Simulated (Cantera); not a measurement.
A closed system holds: 1 mol Si2H6, 0.22 mol NO, 1.3 mol H2.

These are equilibrium values from Cantera (NASA tables, ideal gas, pure condensed phases), not measurements of a reactor. Candidate condensed phases: H2O, Si, SiO2, Si2N2O, Si3N4; 35 gas species. The feed counts by its element totals alone. Each liquid is taken as pure. Mutual solubility and eutectic melting of coexisting phases are not modelled. The tables hold silica as quartz up to 1696 K and as liquid above; real silica turns to tridymite and cristobalite and melts near 1996 K. Rates play no part.

Task: What condenses at these points (T in °C, P in Pa): (1152, 350); (1752, 5); (552, 1400); (402, 350); (1302, 24000); (1152, 85); (1302, 5)?

Result: 
```tsv
T (°C)	P in Pa	condensed phases	Si condensed (%)
1152	350	Si + Si2N2O	94.5
1752	5	gas only	0.0
552	1400	Si + SiO2 + Si2N2O	100.0
402	350	Si + SiO2 + Si2N2O	100.0
1302	24000	Si + SiO2 + Si2N2O	98.3
1152	85	Si + Si2N2O	94.5
1302	5	Si	88.7
```
